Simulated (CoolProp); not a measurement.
R1234ze(Z) at 293.15 K and 0.0236 MPa is throttled through a valve to 0.0104 MPa with no heat exchange. Each further row changes one setting.

Values from CoolProp's reference Helmholtz-energy equation of state, Akasaka 2019.

```tsv
case	temperature change (K)	final density (kg/m³)
as stated	-0.6	[?]
outlet pressure 0.00312 MPa	[?]	[?]
outlet pressure 0.0135 MPa	[?]	[?]
```

Question: What belongs in the gaps?

Answer: 
- as stated, final density (kg/m³): 0.490
- outlet pressure 0.00312 MPa, temperature change (K): -0.9
- outlet pressure 0.00312 MPa, final density (kg/m³): 0.147
- outlet pressure 0.0135 MPa, temperature change (K): -0.4
- outlet pressure 0.0135 MPa, final density (kg/m³): 0.636
